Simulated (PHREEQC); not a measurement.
Consider water at 35 °C with 180 mmol/kgw HF, 0.78 mmol/kgw (NH4)2SiF6, 130 mmol/kgw H3BO3 and 99 mmol/kgw H2SO4. Closed to the air; pH follows from the charge balance.

Computed with PHREEQC (ion-association model, wateq4f.dat).

### Question
Give the saturation index SI = log(IAP/K) of Quartz (SiO2), SiO2(a) (SiO2), Chalcedony (SiO2), before anything precipitates. Which could form?

### Answer
Quartz +0.58; SiO2(a) -0.62; Chalcedony +0.18. Supersaturated: Quartz, Chalcedony. (pH 0.90.)

SiF6-2 is the database's only silicon fluoride. Real BF4- forms and hydrolyses slowly; the run takes it at equilibrium.
